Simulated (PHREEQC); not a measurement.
2.7 mol of Pyrite (FeS2) reacts with 1 kg of water holding 0.0001 mol Na2SO4 at 25 °C by the database's rate law, with log area -0.3 (m² per mol), exponents 0.67, 0.5 (O2) and -0.11 (H+). Oxygen alone is held at its pressure in air (log pO2 = -0.68). CO2 from the air is kept out. Only these solids could form: Goethite.

Equilibrium calculation in PHREEQC: ion-association model, phreeqc.dat.

```csv
time (s),pH,dissolved Fe (mol/kgw),dissolved S (mol/kgw),Goethite (mol)
10000,4.69,4.74e-12,0.000110,5.22e-6
25100,4.34,1.17e-11,0.000124,1.19e-5
39800,4.16,1.88e-11,0.000136,1.81e-5
63100,3.98,3.14e-11,…,2.74e-5
158000,3.62,9.87e-11,0.000225,6.26e-5
398000,3.27,…,0.000388,0.000144
631000,3.09,1.00e-9,…,0.000218
1000000,2.92,…,0.000760,0.000330
2510000,2.59,3.07e-8,…,…
6310000,2.26,…,0.00359,0.00175
1.00e7,2.10,1.62e-6,0.00540,0.00265
```

Complete the blanks.


- 63100, dissolved S (mol/kgw): 0.000155
- 398000, dissolved Fe (mol/kgw): 4.15e-10
- 631000, dissolved S (mol/kgw): 0.000536
- 1000000, dissolved Fe (mol/kgw): 2.78e-9
- 2510000, dissolved S (mol/kgw): 0.00162
- 2510000, Goethite (mol): 0.000758
- 6310000, dissolved Fe (mol/kgw): 4.31e-7
